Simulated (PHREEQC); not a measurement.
**Leach liquor: an equilibrium model**

A solution holds 0.11 mol HCl, 4e-05 mol Li2SO4 and 0.0024 mol Fe2(SO4)3 per kg of water, at 20 °C. Closed to the air; pH follows from the charge balance.

All values are PHREEQC results (ion-association model, wateq4f.dat), not measurements.

### Question
Give the saturation index SI = log(IAP/K) of Fe(OH)3(a) (Fe(OH)3), Hematite (Fe2O3), Goethite (FeOOH), before anything precipitates. Which could form?

### Answer
Fe(OH)3(a) -5.35; Hematite +2.71; Goethite +0.36. Supersaturated: Hematite, Goethite. (pH 1.06.)

A positive SI says that a solid can form, not how fast.
